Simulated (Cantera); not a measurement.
## Equilibrium for titanium nitride, carbide and oxide coatings: Ti(NMe2)4 + C3H8 + N2

Charge: 1 mol Ti(NMe2)4, 0.067 mol C3H8, 29 mol N2, at 1073 K and 12.0 Pa.

Cantera equilibrium calculation (NASA polynomials, part measured and part estimated; ideal gas, pure solids and liquids). Candidate condensed phases: C, C6H6, C7H8, C8H18, Ti, TiC, TiN; 93 gas species. The feed counts by its element totals alone. TiN: taken at fixed stoichiometry. Equilibrium is a limit: real reactors are often held back by kinetics, nucleation or transport.

| Quantity | Result |
|---|---|
| x(N2) | 0.713 |
| x(H2) | 0.287 |
| x(HCN) | 6.97e-6 |
| n(C(graphite)) | 8.20 mol |
| n(TiN(s)) | 1.00 mol |
| gas amount | 42.77 mol |
| log10 activity of Ti(α) (absent) | -9.46 |
